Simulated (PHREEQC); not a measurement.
A solution holds 0.0015 mol HF, 0.00024 mol (CH3)4NF, 0.00061 mol H2SiF6 and 0.00033 mol H3PO4 per kg of water, at 25 °C. Closed to the air; pH follows from the charge balance.

All values are PHREEQC results (ion-association model, phreeqc.dat), not measurements.

This is a speciation only: nothing precipitates in the calculation.

Q: What pH does the model give?

A: pH 2.78.

Q: In which forms is P present?

A: H2PO4- 81 %, H3PO4 19 % of the P.

The solution is supersaturated, for example in Quartz (slow to form), so a real one may precipitate; this is no full list. (CH3)4N+ isn't in the database: it is added as a free cation with an ion size of 4 Å. SiF6-2 is the database's only silicon fluoride.
